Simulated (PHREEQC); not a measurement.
# Metal-bearing waste water (model solution)

Dissolve 2.88 mmol/kgw Al2(SO4)3, 0.31 mmol/kgw ZnCl2 and 0.26 mmol/kgw NaF at 25 °C. Closed to the air; pH follows from the charge balance.

Equilibrium calculation in PHREEQC: ion-association model, wateq4f.dat.

### Question
Give the saturation index SI = log(IAP/K) of Goslarite (ZnSO4:7H2O), Gibbsite (Al(OH)3), Al(OH)3(a) (Al(OH)3), Boehmite (AlOOH), Basaluminite (Al4(OH)10SO4), before anything precipitates. Which could form?

### Answer
Goslarite -4.51; Gibbsite +0.87; Al(OH)3(a) -1.82; Boehmite +0.40; Basaluminite +2.39. Supersaturated: Gibbsite, Boehmite, Basaluminite. (pH 4.11.)

Fluoro complexes past AlF4- and FeF3 are missing from the database.
